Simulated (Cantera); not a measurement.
Cantera run:

```python
import numpy as np
import cantera as ct

gas_names = """
    C CN CO CO2 C2 CCN CNC C2N2 C2O C3 C3O2 C4 C4N2 C5 N NCO NO NO2 NO3 N2 N2O O O2 O3 Si SiC SiC2 SiN
    SiO SiO2 Si2 Si2C Si2N Si3
""".split()
cond_names = """
    C(gr) Si(cr) Si(L) SiC(b) SiO2(Lqz) SiO2(hqz) SiO2(L) Si2N2O(s) Si3N4(a)
""".split()


def load(file, names, dense=False):
    # The tables refer to 1 bar. Condensed volumes are neglected.
    table = {s.name: s for s in ct.Species.list_from_file(file)}
    out = []
    for n in names:
        d = dict(table[n].input_data)
        d["thermo"] = dict(d["thermo"], **{"reference-pressure": 1e5})
        if dense:
            d["equation-of-state"] = {"model": "constant-volume", "density": "1e6 g/cm^3"}
        out.append(ct.Species.from_dict(d))
    return out


gas = ct.Solution(thermo="ideal-gas", species=load("nasa_gas.yaml", gas_names))
cond = {s.name: ct.Solution(thermo="fixed-stoichiometry", species=[s], name=s.name)
        for s in load("nasa_condensed.yaml", cond_names, dense=True)}
atoms = {
    'SiC': {'Si': 1, 'C': 1},
    'CO2': {'C': 1, 'O': 2},
    'N2': {'N': 2},
}
top_T = {'C(gr)': 4500, 'SiC(b)': 3050, 'Si2N2O(s)': 2100, 'Si3N4(a)': 2400}  # K; cautious upper limits of use, not melting points


def equilibrate(T, P, feed):
    n = {}
    for name, mol in feed.items():
        for a, k in atoms[name].items():
            n[a] = n.get(a, 0.0) + k * mol
    gas.TPX = T, P, n
    mass = sum(n.values()) * gas.mean_molecular_weight
    gas.equilibrate("TP")
    valid = [c for c in cond.values() if c.min_temp <= T <= top_T.get(c.name, c.max_temp)]
    mix = ct.Mixture([(gas, mass / gas.mean_molecular_weight)] + [(c, 0.0) for c in valid])
    mix.T, mix.P = T, P
    mix.equilibrate("TP", solver="vcs", rtol=1e-11, max_steps=5000)
    return mix


results = []
feed = {'SiC': 1, 'CO2': 0.021, 'N2': 120}  # mol
P = 133.322  # Pa
for T in [900, 1000, 1100, 1200, 1300, 1400, 1500, 1600, 1700, 1800, 1900, 2000, 2100, 2200]:
    mix = equilibrate(T, P, feed)
    results.append((T, P, feed, dict(zip(mix.species_names, mix.species_moles))))
    x = sorted(zip(gas.X, gas.species_names), reverse=True)
    print(f"T = {T:g} K  P = {P:g} Pa  gas = {mix.phase_moles(0):.4g} mol")
    print("   x: " + "  ".join(f"{s} {v:.3e}" for v, s in x if v > 1e-06))
    print("   condensed (mol): " + ("  ".join(f"{mix.phase(i).name} {mix.phase_moles(i):.4g}"
          for i in range(1, mix.n_phases) if mix.phase_moles(i) > 1e-12) or "none"))
```

It prints:

```
T = 900 K  P = 133.322 Pa  gas = 119.3 mol
   x: N2 1.000e+00
   condensed (mol): C(gr) 1.021  Si2N2O(s) 0.042  Si3N4(a) 0.3053
T = 1000 K  P = 133.322 Pa  gas = 119.3 mol
   x: N2 1.000e+00
   condensed (mol): C(gr) 1.021  Si2N2O(s) 0.042  Si3N4(a) 0.3053
T = 1100 K  P = 133.322 Pa  gas = 119.3 mol
   x: N2 1.000e+00
   condensed (mol): C(gr) 1.021  Si2N2O(s) 0.04194  Si3N4(a) 0.3054
T = 1200 K  P = 133.322 Pa  gas = 119.3 mol
   x: N2 1.000e+00  CO 1.021e-05
   condensed (mol): C(gr) 1.02  Si2N2O(s) 0.04078  Si3N4(a) 0.3061
T = 1300 K  P = 133.322 Pa  gas = 120 mol
   x: N2 9.997e-01  CO 2.915e-04
   condensed (mol): SiC(b) 0.986  Si2N2O(s) 0.006979
T = 1400 K  P = 133.322 Pa  gas = 120 mol
   x: N2 9.997e-01  CO 2.887e-04  SiO 8.725e-06
   condensed (mol): SiC(b) 0.9863  Si2N2O(s) 0.006301
T = 1500 K  P = 133.322 Pa  gas = 120 mol
   x: N2 9.996e-01  CO 2.628e-04  SiO 8.707e-05
   condensed (mol): SiC(b) 0.9895
T = 1600 K  P = 133.322 Pa  gas = 120 mol
   x: N2 9.996e-01  CO 2.666e-04  SiO 8.329e-05  Si 7.979e-06
   condensed (mol): SiC(b) 0.989
T = 1700 K  P = 133.322 Pa  gas = 120 mol
   x: N2 9.996e-01  CO 2.901e-04  SiO 5.971e-05  Si 5.353e-05  SiN 1.183e-06
   condensed (mol): SiC(b) 0.9861
T = 1800 K  P = 133.322 Pa  gas = 120.1 mol
   x: N2 9.995e-01  CO 3.376e-04  Si 1.466e-04  SiO 1.225e-05  SiN 2.370e-06  Si2C 1.557e-06
   condensed (mol): SiC(b) 0.9802
T = 1900 K  P = 133.322 Pa  gas = 120.1 mol
   x: N2 9.993e-01  Si 3.513e-04  CO 3.472e-04  SiC2 8.886e-06  Si2C 6.160e-06  SiN 4.293e-06  CN 3.909e-06  SiO 2.533e-06
   condensed (mol): C(gr) 0.02143  SiC(b) 0.9544
T = 2000 K  P = 133.322 Pa  gas = 120.3 mol
   x: N2 9.977e-01  Si 1.791e-03  CO 3.460e-04  SiC2 7.413e-05  Si2C 4.909e-05  SiN 1.700e-05  CN 1.545e-05  SiO 3.222e-06  C2N2 1.816e-06  Si2N 1.224e-06  Si2 1.018e-06
   condensed (mol): C(gr) 0.1924  SiC(b) 0.7609
T = 2100 K  P = 133.322 Pa  gas = 121 mol
   x: N2 9.916e-01  Si 7.179e-03  SiC2 4.627e-04  CO 3.434e-04  Si2C 2.703e-04  SiN 5.416e-05  CN 5.334e-05  Si2 6.711e-06  Si2N 4.664e-06  C2N2 4.414e-06  SiO 3.669e-06
   condensed (mol): C(gr) 0.8271
T = 2200 K  P = 133.322 Pa  gas = 121 mol
   x: N2 9.913e-01  Si 7.295e-03  SiC2 7.011e-04  CO 3.458e-04  CN 1.648e-04  Si2C 1.052e-04  SiN 4.478e-05  C2N2 9.946e-06  Si2 3.081e-06  C3 1.812e-06  Si2N 1.305e-06  SiO 1.205e-06  C 1.145e-06
   condensed (mol): C(gr) 0.7734
```

Method: chemical equilibrium by Gibbs-energy minimisation in Cantera with the NASA 1993 tables (ideal gas, pure condensed phases). N2 is the only nitrogen source here; it is nearly inert below about 1500 K, so the nitride shown seldom forms there in practice. Mutual solubility and eutectic melting of coexisting phases are not modelled. The tables' values for SiN are old estimates; treat these amounts as uncertain.
